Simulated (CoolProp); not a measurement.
A single-stage vapour-compression cycle with the fluid: evaporating at 311.15 K (dew point), condensing at 342.15 K (bubble point), superheat 0 K, subcooling 2 K, compressor efficiency 0.75, no pressure losses. The same conditions are run with several fluids, on thermodynamics alone (safety and materials aside).

Model: reference Helmholtz-energy equation of state of each fluid (R1234ze(E): Thol 2016; R1233zd(E): Akasaka 2022; R141b: Lemmon 2006; R113: Marx 1992; ammonia: Gao 2020; R365MFC: Lemmon 2016), in CoolProp.

Question: Rank R1234ze(E), R1233zd(E), R141b, R113, ammonia, R365MFC by cooling COP, highest first.

Answer: R141b (6.84), R113 (6.73), R1233zd(E) (6.62), R365MFC (6.56), ammonia (6.50), R1234ze(E) (5.96)

| fluid | pressure ratio | discharge temperature (K) | refrigerating effect (kJ/kg) | volumetric capacity (kJ/m³) |
|---|---|---|---|---|
| R1234ze(E) | 2.17 | 344.9 | 113 | 4340 |
| R1233zd(E) | 2.46 | 344.0 | 148 | 1620 |
| R141b | 2.54 | 348.8 | 185 | 1090 |
| R113 | 2.68 | 342.1 | 120 | 654 |
| ammonia | 2.20 | 383.4 | 961 | 10900 |
| R365MFC | 2.76 | 342.2 | 148 | 826 |

The compression ends wet for: R113; R365MFC.
